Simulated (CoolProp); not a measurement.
A single-stage vapour-compression cycle with the fluid: evaporating at 327.15 K (dew point), condensing at 389.15 K (bubble point), superheat 0 K, subcooling 2 K, compressor efficiency 0.7, no pressure losses. The same conditions are run with several fluids, on thermodynamics alone (safety and materials aside).

Model: reference Helmholtz-energy equation of state of each fluid (R141b: Lemmon 2006; R113: Marx 1992; R236EA: Rui 2013; R1234ze(Z): Akasaka 2019; acetone: Lemmon 2006; the fluoroketone C6F12O (FK-5-1-12): McLinden 2015), in CoolProp.

Task: Rank R141b, R113, R236EA, R1234ze(Z), acetone, the fluoroketone C6F12O (FK-5-1-12) by cooling COP, highest first.

Result: acetone (3.05), R141b (2.80), R113 (2.65), R1234ze(Z) (2.34), R236EA (1.82), the fluoroketone C6F12O (FK-5-1-12) (1.09)

```
fluid                                pressure ratio  discharge temperature (K)  refrigerating effect (kJ/kg)  volumetric capacity (kJ/m³)
-----------------------------------  --------------  -------------------------  ----------------------------  ---------------------------
R141b                                          4.61                      396.9                           136                         1290
R113                                           5.01                      389.1                          83.1                          749
R236EA                                         4.29                      389.1                          52.6                         1740
R1234ze(Z)                                     4.28                      395.8                          96.3                         2040
acetone                                        5.84                      415.8                           364                          771
the fluoroketone C6F12O (FK-5-1-12)            5.43                      389.1                          16.2                          244
```

The compression ends wet for: R113; R236EA; the fluoroketone C6F12O (FK-5-1-12).
